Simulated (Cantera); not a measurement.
A perfectly stirred reactor is fed with C₂H₆ : O₂ : N₂ = 1 : 5.38 : 20.2 (molar parts), at 5.40 bar; it is adiabatic with a 375 K inlet, and is followed from long to short residence time, starting on the burning branch (τ in s: 0.21, 0.064, 0.02, 0.0061, 0.0019, 0.00059, 0.00018, 5.6e-05, 1.7e-05, 5.4e-06).

Model: GRI-Mech 3.0 (53 species, 325 reactions), integrated in Cantera.

Question: Predict: blow-out, bracketed by the residence times tried; x(C₂H₆) at τ = 0.210 s; x(O₂) at τ = 0.210 s; x(CH₂) at τ = 0.210 s; x(N₂O) at τ = 0.210 s; x(C₂H₆) at τ = 0.590 ms; x(O₂) at τ = 0.590 ms; x(CH₂) at τ = 0.590 ms; x(C₂H) at τ = 0.590 ms; x(N₂O) at τ = 0.590 ms.

Answer: 
```
Property                                                                       Result
------------------------------------------------  -----------------------------------
blow-out, bracketed by the residence times tried  burning at 0.180 ms, out at 56.0 µs
x(C₂H₆) at τ = 0.210 s                                                        2.67e-7
x(O₂) at τ = 0.210 s                                                           0.0693
x(CH₂) at τ = 0.210 s                                                         2.72e-9
x(N₂O) at τ = 0.210 s                                                         4.66e-7
x(C₂H₆) at τ = 0.590 ms                                                       2.43e-5
x(O₂) at τ = 0.590 ms                                                          0.0713
x(CH₂) at τ = 0.590 ms                                                        5.62e-7
x(C₂H) at τ = 0.590 ms                                                        2.45e-8
x(N₂O) at τ = 0.590 ms                                                        2.11e-6
```
